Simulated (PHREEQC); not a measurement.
Predominance of Pb at 25 °C: total Pb 3e-05 mol/kgw, S(6) 0.00066, in an inert sodium salt; pH is set by adding NaOH or an inert acid, and the ionic strength runs from 0.0037 to 0.32 mol/kgw over the map. No CO2 enters from the air. The second axis is log10 of total P in mol/kgw; Pb is present as Pb, under 0.21 atm of O2. The run lets Litharge, Anglesite, Hxypyromorphite, Larnakite precipitate or redissolve, and no other solid.  Each point names the form that holds most of the Pb.

The numbers come from PHREEQC with the ion-association model, wateq4f.dat.

```
log total P | pH from 1 to 9 in steps of 0.5
  -1.2 | aaaaaabbbbbbbbbbb
  -1.7 | aaaaaabbbbbbbbbbb
  -2.2 | aaaaaaabbbbbbbbbb
  -2.7 | aaaaaaabbbbbbbbbb
  -3.2 | aaaaaaabbbbbbbbbb
  -3.7 | aaaaaaaabbbbbbbbb
  -4.2 | aaaaaaaabbbbbbbbb
  -4.7 | aaaaaaaaabbbbbbbb
  -5.2 | aaaaaaaaaaaaccccc
  -5.7 | aaaaaaaaaaaaccccc
  -6.2 | aaaaaaaaaaaaccccc
  -6.7 | aaaaaaaaaaaaccccc
  -7.2 | aaaaaaaaaaaaccccc
```

Key: a = Pb+2, b = Hxypyromorphite (solid), c = Larnakite (solid).

Phases and species missing from the database can't appear, and slow reactions may keep a real system off this map. H3PO4, which wateq4f.dat lacks, is added to it with the constant of phreeqc.dat. The database has no phosphate complexes of Pb.
